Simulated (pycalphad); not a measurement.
Computed with pycalphad from the COST 507 light-alloy database (1999), at 1 atm. No gas phase is included, though pure Mg would boil below 1650 K. These are 1990s assessments: newer ones move some temperatures and phases. Kinetics are ignored, which matters at the lower temperatures.

Molar enthalpy of Mg-17.46Si-5.376Cu (wt.%) in equilibrium (SER reference):

```json
[
 {"T (K)": "1650", "H (kJ/mol)": "46.74", "phases": "liquid"},
 {"T (K)": "1550", "H (kJ/mol)": "43.43", "phases": "liquid"},
 {"T (K)": "1450", "H (kJ/mol)": "40.12", "phases": "liquid"},
 {"T (K)": "1350", "H (kJ/mol)": "36.80", "phases": "liquid"},
 {"T (K)": "1300", "H (kJ/mol)": "35.15", "phases": "liquid"},
 {"T (K)": "1250", "H (kJ/mol)": "33.49", "phases": "liquid"},
 {"T (K)": "1150", "H (kJ/mol)": "23.36", "phases": "liquid + MG2SI"},
 {"T (K)": "1050", "H (kJ/mol)": "16.82", "phases": "liquid + MG2SI"},
 {"T (K)": "950", "H (kJ/mol)": "12.09", "phases": "liquid + MG2SI"},
 {"T (K)": "850", "H (kJ/mol)": "6.14", "phases": "MG2SI + liquid + hcp"},
 {"T (K)": "750", "H (kJ/mol)": "0.58", "phases": "MG2SI + hcp + CUMG2"},
 {"T (K)": "700", "H (kJ/mol)": "-0.80", "phases": "MG2SI + hcp + CUMG2"},
 {"T (K)": "650", "H (kJ/mol)": "-2.16", "phases": "MG2SI + hcp + CUMG2"},
 {"T (K)": "550", "H (kJ/mol)": "-4.82", "phases": "MG2SI + hcp + CUMG2"},
 {"T (K)": "450", "H (kJ/mol)": "-7.39", "phases": "MG2SI + hcp + CUMG2"},
 {"T (K)": "350", "H (kJ/mol)": "-9.86", "phases": "MG2SI + hcp + CUMG2"}
]
```

Cooling from 1250 K to 750 K, across the freezing range, releases 32.9 kJ/mol, or 1280 J/g. The slope is 33 J/(mol K) in the liquid and 28 J/(mol K) just below the solidus, where it includes any heat of precipitation. Liquidus 1236 K, solidus 752 K. Changes were sought between steps of 50 K, so a narrower field can be missed.

Database names, with the compositions (at.%) that they take in these runs: MG2SI: Mg 67 Si 33; CUMG2: Mg 67 Cu 33.
